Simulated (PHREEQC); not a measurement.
Part of a PHREEQC output (ion-association model, phreeqc.dat) (species under 1e-09 mol/kgw left out):

```
Initial solution 1.

-----------------------------Solution composition------------------------------

	Elements           Molality       Moles

	Ca                1.064e-02   1.064e-02
	Cl                3.310e-03   3.310e-03
	K                 2.848e-05   2.848e-05
	Mg                1.428e-03   1.428e-03
	Mn(2)             9.038e-06   9.038e-06
	Na                2.734e-03   2.734e-03  Charge balance
	O(0)              5.197e-05   5.197e-05
	S(6)              2.579e-02   2.579e-02
	Zn                4.281e-05   4.281e-05

----------------------------Description of solution----------------------------

                                       pH  =   1.820
                                       pe  =   8.500
    Specific Conductance (µS/cm,  25°C)  = 8299
                        Density (g/cm³)  =   0.99967
                               Volume (L)  =   1.00348
                        Activity of water  =   0.999
                 Ionic strength (mol/kgw)  =   5.733e-02
                       Mass of water (kg)  =   1.000e+00
                 Total alkalinity (eq/kg)  =  -2.790e-02
                       Temperature (°C)  =  25.00
                  Electrical balance (eq)  =   2.427e-11
 Percent error, 100*(Cat-|An|)/(Cat+|An|)  =   0.00
                               Iterations  =   7
                                  Total H  = 1.110403e+02
                                  Total O  = 5.560944e+01

---------------------------------Redox couples---------------------------------

	Redox couple             pe  Eh (volts)

	O(-2)/O(0)          18.5553      1.0977

----------------------------Distribution of species----------------------------

                                               Log       Log       Log    mole V
   Species          Molality    Activity  Molality  Activity     Gamma  cm³/mol

   H+              1.784e-02   1.514e-02    -1.748    -1.820    -0.072      0.00
   H2O             5.551e+01   9.990e-01     1.744    -0.000     0.000     18.07
Ca            1.064e-02
   Ca+2            7.183e-03   3.275e-03    -2.144    -2.485    -0.341    -17.59
   CaSO4           3.073e-03   3.113e-03    -2.512    -2.507     0.006      7.50
   CaHSO4+         3.809e-04   3.098e-04    -3.419    -3.509    -0.090     (0)
Cl            3.310e-03
   Cl-             3.310e-03   2.666e-03    -2.480    -2.574    -0.094     18.27
   ZnCl+           1.053e-07   8.505e-08    -6.977    -7.070    -0.093    -13.96
   MnCl+           3.876e-08   3.168e-08    -7.412    -7.499    -0.088     -2.96
K             2.848e-05
   K+              2.747e-05   2.207e-05    -4.561    -4.656    -0.095      9.18
   KSO4-           1.010e-06   8.292e-07    -5.996    -6.081    -0.086     34.30
Mg            1.428e-03
   Mg+2            9.040e-04   4.233e-04    -3.044    -3.373    -0.330    -21.28
   MgSO4           5.236e-04   5.305e-04    -3.281    -3.275     0.006      5.84
Mn(2)         9.038e-06
   Mn+2            6.263e-06   2.917e-06    -5.203    -5.535    -0.332    -18.62
   MnSO4           2.737e-06   2.773e-06    -5.563    -5.557     0.006     22.54
   MnCl+           3.876e-08   3.168e-08    -7.412    -7.499    -0.088     -2.96
Na            2.734e-03
   Na+             2.663e-03   2.176e-03    -2.575    -2.662    -0.088     -1.19
   NaSO4-          7.103e-05   5.831e-05    -4.149    -4.234    -0.086     15.59
O(0)          5.197e-05
   O2              2.599e-05   2.633e-05    -4.585    -4.580     0.006     30.40
S(6)          2.579e-02
   SO4-2           1.205e-02   5.346e-03    -1.919    -2.272    -0.353     15.30
   HSO4-           9.674e-03   7.867e-03    -2.014    -2.104    -0.090     40.47
   CaSO4           3.073e-03   3.113e-03    -2.512    -2.507     0.006      7.50
   MgSO4           5.236e-04   5.305e-04    -3.281    -3.275     0.006      5.84
   CaHSO4+         3.809e-04   3.098e-04    -3.419    -3.509    -0.090     (0)
   NaSO4-          7.103e-05   5.831e-05    -4.149    -4.234    -0.086     15.59
   ZnSO4           1.466e-05   1.486e-05    -4.834    -4.828     0.006     21.71
   MnSO4           2.737e-06   2.773e-06    -5.563    -5.557     0.006     22.54
   Zn(SO4)2-2      1.476e-06   6.456e-07    -5.831    -6.190    -0.359    -11.93
   KSO4-           1.010e-06   8.292e-07    -5.996    -6.081    -0.086     34.30
Zn            4.281e-05
   Zn+2            2.657e-05   1.185e-05    -4.576    -4.926    -0.351    -24.82
   ZnSO4           1.466e-05   1.486e-05    -4.834    -4.828     0.006     21.71
   Zn(SO4)2-2      1.476e-06   6.456e-07    -5.831    -6.190    -0.359    -11.93
   ZnCl+           1.053e-07   8.505e-08    -6.977    -7.070    -0.093    -13.96

------------------------------Saturation indices-------------------------------

  Phase               SI** log IAP   log K(298 K,   1 atm)

  Gypsum           -0.18     -4.76   -4.58  CaSO4:2H2O
  H2(g)           -20.69    -23.79   -3.10  H2
  H2O(g)           -1.50     -0.00    1.50  H2O
  Halite           -6.81     -5.24    1.57  NaCl
  Hausmannite     -46.08     14.95   61.03  Mn3O4
  Manganite       -16.92      8.42   25.34  MnOOH
  O2(g)            -1.69     -4.58   -2.89  O2
  Pyrochroite     -17.10     -1.90   15.20  Mn(OH)2
  Pyrolusite      -22.64     18.74   41.38  MnO2:H2O
  Sylvite          -8.13     -7.23    0.90  KCl
  Zn(OH)2(e)      -12.79     -1.29   11.50  Zn(OH)2

**For a gas, SI = log10(fugacity). Fugacity = pressure * phi / 1 atm.
  For ideal gases, phi = 1.
```

### Question
What share of the Mn does its main species hold, and what mean charge does dissolved Mn carry?

### Answer
Mn+2 holds 69 % of the Mn; over all its species the charge per Mn is 1.39.

Precipitation was switched off in this run. Rows of some solids may be left out of the saturation table.
